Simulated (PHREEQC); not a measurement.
Part of a PHREEQC output (ion-association model, phreeqc.dat) (species under 1e-09 mol/kgw left out):

```
Initial solution 1.

-----------------------------Solution composition------------------------------

	Elements           Molality       Moles

	K                 8.970e-02   8.970e-02
	N(5)              8.200e-02   8.200e-02
	P                 7.700e-03   7.700e-03
	S(6)              9.200e-02   9.200e-02

----------------------------Description of solution----------------------------

                                       pH  =   1.061      Charge balance
                                       pe  =   4.000
    Specific Conductance (µS/cm,  25°C)  = 44294
                        Density (g/cm³)  =   1.00849
                               Volume (L)  =   1.00979
                        Activity of water  =   0.994
                 Ionic strength (mol/kgw)  =   2.167e-01
                       Mass of water (kg)  =   1.000e+00
                 Total alkalinity (eq/kg)  =  -1.840e-01
                       Temperature (°C)  =  25.00
                  Electrical balance (eq)  =  -2.624e-12
 Percent error, 100*(Cat-|An|)/(Cat+|An|)  =  -0.00
                               Iterations  =  11
                                  Total H  = 1.112118e+02
                                  Total O  = 5.615102e+01

----------------------------Distribution of species----------------------------

                                               Log       Log       Log    mole V
   Species          Molality    Activity  Molality  Activity     Gamma  cm³/mol

   H+              1.094e-01   8.695e-02    -0.961    -1.061    -0.100      0.00
   H2O             5.551e+01   9.936e-01     1.744    -0.003     0.000     18.07
K             8.970e-02
   K+              8.627e-02   6.088e-02    -1.064    -1.216    -0.151      9.36
   KSO4-           3.431e-03   2.543e-03    -2.465    -2.595    -0.130     34.51
N(5)          8.200e-02
   NO3-            8.200e-02   5.637e-02    -1.086    -1.249    -0.163     29.92
P             7.700e-03
   H3PO4           6.932e-03   7.287e-03    -2.159    -2.137     0.022     47.41
   H2PO4-          7.679e-04   5.692e-04    -3.115    -3.245    -0.130     33.86
   HPO4-2          1.403e-09   4.064e-10    -8.853    -9.391    -0.538      8.35
S(6)          9.200e-02
   HSO4-           6.763e-02   5.027e-02    -1.170    -1.299    -0.129     40.67
   SO4-2           2.094e-02   5.946e-03    -1.679    -2.226    -0.547     16.15
   KSO4-           3.431e-03   2.543e-03    -2.465    -2.595    -0.130     34.51

------------------------------Saturation indices-------------------------------

  Phase               SI** log IAP   log K(298 K,   1 atm)

  H2(g)           -10.17    -13.27   -3.10  H2
  H2O(g)           -1.51     -0.00    1.50  H2O
  O2(g)           -62.95    -65.84   -2.89  O2

**For a gas, SI = log10(fugacity). Fugacity = pressure * phi / 1 atm.
  For ideal gases, phi = 1.
```

**Question.** What share of the P does its main species hold, and what mean charge does dissolved P carry?

**Answer.** H3PO4 holds 90 % of the P; over all its species the charge per P is -0.10.

Precipitation was switched off in this run. Rows of some solids may be left out of the saturation table. The pe isn't typed and stays at its default of 4, so the indices of metals, sulfur and redox gases mean little.
